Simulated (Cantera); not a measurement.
Predominance diagram of Cu at 1225 K against the partial pressures of O2 and H2O (log10, bar). Standard-state values (1 bar) from the NASA 1993 polynomials, evaluated with Cantera. Candidates: Cu(s), CuO(s), Cu(OH)2(s), Cu2O(s). Only these pure phases compete in this equilibrium. 

```
log p(H2O) \ log p(O2)
        columns: -13, -12.1, -11.1, -10.2, -9.3, -8.4, -7.4, -6.5, -5.6, -4.6, -3.7, -2.8, -1.9, -0.9, 0
      0  A A A A A A A B B B B B B C C
   -1.4  A A A A A A A B B B B B B C C
   -2.9  A A A A A A A B B B B B B C C
   -4.3  A A A A A A A B B B B B B C C
   -5.7  A A A A A A A B B B B B B C C
   -7.1  A A A A A A A B B B B B B C C
   -8.6  A A A A A A A B B B B B B C C
    -10  A A A A A A A B B B B B B C C
  -11.4  A A A A A A A B B B B B B C C
  -12.9  A A A A A A A B B B B B B C C
  -14.3  A A A A A A A B B B B B B C C
  -15.7  A A A A A A A B B B B B B C C
  -17.1  A A A A A A A B B B B B B C C
  -18.6  A A A A A A A B B B B B B C C
    -20  A A A A A A A B B B B B B C C
```

A: Cu(s); B: Cu2O(s); C: CuO(s).
